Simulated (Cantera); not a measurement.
Cantera with NASA thermochemical tables; ideal gases at 1 bar, condensed phases pure. Values are per mole of reaction as written; species without (g) are pure solids or liquids, kept so even where they would boil at 1 bar.

K(g) + 2 F(g) + H(g) ⇌ KHF2

| T (K) | ΔH° (kJ) | ΔS° (J/K) | ΔG° (kJ) | log10 K | condensed phases |
|---|---|---|---|---|---|
| 300 | (withheld) | (withheld) | (withheld) | (withheld) | KHF2(s) |
| 2625 | (withheld) | (withheld) | (withheld) | (withheld) | KHF2(l) |
| 2700 | -1333.8 | -417.5 | -206.6 | 4.00 | KHF2(l) |
| 2775 | (withheld) | (withheld) | (withheld) | (withheld) | KHF2(l) |
| 2850 | (withheld) | (withheld) | (withheld) | (withheld) | KHF2(l) |
| 2925 | -1329.3 | -415.9 | -112.9 | 2.02 | KHF2(l) |
| 3000 | -1327.9 | -415.4 | -81.7 | 1.42 | KHF2(l) |

Problem. Complete the blanks.

Solution. 
- 300, ΔH° (kJ): -1397.1
- 300, ΔS° (J/K): -488.5
- 300, ΔG° (kJ): -1250.5
- 300, log10 K: 217.73
- 2625, ΔH° (kJ): -1335.3
- 2625, ΔS° (J/K): -418.0
- 2625, ΔG° (kJ): -238.0
- 2625, log10 K: 4.74
- 2775, ΔH° (kJ): -1332.3
- 2775, ΔS° (J/K): -416.9
- 2775, ΔG° (kJ): -175.3
- 2775, log10 K: 3.30
- 2850, ΔH° (kJ): -1330.8
- 2850, ΔS° (J/K): -416.4
- 2850, ΔG° (kJ): -144.1
- 2850, log10 K: 2.64
